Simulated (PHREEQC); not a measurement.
PHREEQC input (ion-association model, wateq4f.dat):

```
SOLUTION_MASTER_SPECIES
  Tma  Tma+  0  Tma  74.145  # tetramethylammonium, taken as a free cation
SOLUTION_SPECIES
  Tma+ = Tma+
    -log_k 0
    -gamma 4.0 0
SOLUTION 1
  temp 25
  units mmol/kgw
  pH 7 charge
  F 1
  Tma 1
  Br 0.032
  Cl 134
  Zn 42
  Cs 50
END
```

Output (species under 1e-10 mol/kgw left out):

```
Initial solution 1.

-----------------------------Solution composition------------------------------

	Elements           Molality       Moles

	Br                3.200e-05   3.200e-05
	Cl                1.340e-01   1.340e-01
	Cs                5.000e-02   5.000e-02
	F                 1.000e-03   1.000e-03
	Tma               1.000e-03   1.000e-03
	Zn                4.200e-02   4.200e-02

----------------------------Description of solution----------------------------

                                       pH  =   4.778      Charge balance
                                       pe  =   4.000
                        Activity of water  =   0.996
                 Ionic strength (mol/kgw)  =   1.669e-01
                       Mass of water (kg)  =   1.000e+00
                 Total alkalinity (eq/kg)  =  -3.200e-05
                       Temperature (°C)  =  25.00
                  Electrical balance (eq)  =   9.813e-13
 Percent error, 100*(Cat-|An|)/(Cat+|An|)  =   0.00
                               Iterations  =   7
                                  Total H  = 1.110125e+02
                                  Total O  = 5.550622e+01

----------------------------Distribution of species----------------------------

                                               Log       Log       Log    mole V
   Species          Molality    Activity  Molality  Activity     Gamma  cm³/mol

   H+              2.074e-05   1.669e-05    -4.683    -4.778    -0.094      0.00
   OH-             8.281e-10   5.975e-10    -9.082    -9.224    -0.142     (0)
   H2O             5.551e+01   9.962e-01     1.744    -0.002     0.000     18.07
Br            3.200e-05
   Br-             3.189e-05   2.406e-05    -4.496    -4.619    -0.122     (0)
   ZnBr+           1.075e-07   8.108e-08    -6.969    -7.091    -0.122     (0)
Cl            1.340e-01
   Cl-             1.288e-01   9.349e-02    -0.890    -1.029    -0.139     (0)
   ZnCl+           4.405e-03   3.224e-03    -2.356    -2.492    -0.136     (0)
   ZnCl2           3.037e-04   3.156e-04    -3.518    -3.501     0.017     (0)
   ZnCl3-          4.524e-05   3.311e-05    -4.345    -4.480    -0.136     (0)
   ZnCl4-2         4.891e-06   1.551e-06    -5.311    -5.809    -0.499     (0)
   ZnOHCl          2.278e-06   2.367e-06    -5.642    -5.626     0.017     (0)
Cs            5.000e-02
   Cs+             5.000e-02   3.772e-02    -1.301    -1.423    -0.122     (0)
F             1.000e-03
   F-              8.399e-04   6.060e-04    -3.076    -3.218    -0.142     (0)
   ZnF+            1.454e-04   1.097e-04    -3.838    -3.960    -0.122     (0)
   HF              1.460e-05   1.517e-05    -4.836    -4.819     0.017     (0)
   HF2-            4.889e-08   3.527e-08    -7.311    -7.453    -0.142     (0)
   H2F2            5.771e-10   5.997e-10    -9.239    -9.222     0.017     (0)
Tma           1.000e-03
   Tma+            1.000e-03   7.319e-04    -3.000    -3.136    -0.136     (0)
Zn            4.200e-02
   Zn+2            3.709e-02   1.281e-02    -1.431    -1.892    -0.462     (0)
   ZnCl+           4.405e-03   3.224e-03    -2.356    -2.492    -0.136     (0)
   ZnCl2           3.037e-04   3.156e-04    -3.518    -3.501     0.017     (0)
   ZnF+            1.454e-04   1.097e-04    -3.838    -3.960    -0.122     (0)
   ZnCl3-          4.524e-05   3.311e-05    -4.345    -4.480    -0.136     (0)
   ZnCl4-2         4.891e-06   1.551e-06    -5.311    -5.809    -0.499     (0)
   ZnOHCl          2.278e-06   2.367e-06    -5.642    -5.626     0.017     (0)
   ZnOH+           1.111e-06   8.385e-07    -5.954    -6.077    -0.122     (0)
   ZnBr+           1.075e-07   8.108e-08    -6.969    -7.091    -0.122     (0)
   Zn(OH)2         5.529e-10   5.746e-10    -9.257    -9.241     0.017     (0)

------------------------------Saturation indices-------------------------------

  Phase               SI** log IAP   log K(298 K,   1 atm)

  H2(g)           -17.56    -20.71   -3.15  H2
  H2O(g)           -1.51     -0.00    1.51  H2O
  O2(g)           -48.08    -50.97   -2.89  O2
  Zincite(c)       -3.48      7.66   11.14  ZnO
  Zn(OH)2-a        -4.79      7.66   12.45  Zn(OH)2
  Zn(OH)2-b        -4.09      7.66   11.75  Zn(OH)2
  Zn(OH)2-c        -4.54      7.66   12.20  Zn(OH)2
  Zn(OH)2-e        -3.84      7.66   11.50  Zn(OH)2
  Zn(OH)2-g        -4.05      7.66   11.71  Zn(OH)2
  Zn2(OH)3Cl       -5.69      9.51   15.20  Zn2(OH)3Cl
  Zn5(OH)8Cl2     -11.81     26.69   38.50  Zn5(OH)8Cl2
  ZnBr2:2H2O      -16.34    -11.13    5.21  ZnBr2:2H2O
  ZnCl2           -10.98     -3.95    7.03  ZnCl2
  ZnF2             -6.81     -8.33   -1.52  ZnF2
  ZnMetal         -35.65     -9.89   25.76  Zn
  ZnO(a)           -3.65      7.66   11.31  ZnO

**For a gas, SI = log10(fugacity). Fugacity = pressure * phi / 1 atm.
  For ideal gases, phi = 1.
```

No solid was allowed to form. (CH3)4N+ isn't in the database: it is added as a free cation with an ion size of 4 Å. Rows of some solids may be left out of the saturation table. The pe isn't typed and stays at its default of 4, so the indices of metals, sulfur and redox gases mean little.
